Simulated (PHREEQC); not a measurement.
Dissolve 0.0099 mol/kgw Ag2SO4, 3.1e-05 mol/kgw KNO3 and 0.0048 mol/kgw Cu(NO3)2 at 20 °C. Closed to the air; pH follows from the charge balance.

Model: ion-association model, wateq4f.dat, run in PHREEQC.

### Question
Give the saturation index SI = log(IAP/K) of Chalcanthite (CuSO4:5H2O), Tenorite (CuO), before anything precipitates. Which could form?

### Answer
Chalcanthite -2.51; Tenorite -0.27. All of them are undersaturated. (pH 5.14.)

A positive SI says that a solid can form, not how fast.
